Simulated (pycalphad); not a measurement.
## Effect of Cu content in Al-Cu-Si

CALPHAD calculation (pycalphad, COST 507 light-alloy database (1999)), 1 atm. The data set is of 1999 and partly superseded. Not assessed as a whole: an extrapolation from subsystems, which can miss ternary compounds. Amounts are mole fractions of atoms.

```tsv
alloy	liquidus (°C)	first solid	solidus (°C)	phases at 377 °C
Al-3.93Cu-2.33Si (at.%)	622	fcc	512	fcc 0.87, ALCU_THETA 0.11, diamond (Si) 0.02
Al-5.24Cu-2.33Si (at.%)	614	fcc	512	fcc 0.83, ALCU_THETA 0.15, diamond (Si) 0.02
Al-7.86Cu-2.33Si (at.%)	598	fcc	512	fcc 0.75, ALCU_THETA 0.23, diamond (Si) 0.02
Al-15.72Cu-2.33Si (at.%)	545	fcc	512	fcc 0.51, ALCU_THETA 0.47, diamond (Si) 0.02
```

Database names, with the compositions (at.%) that they take in these runs: ALCU_THETA: Al 67 Cu 32.
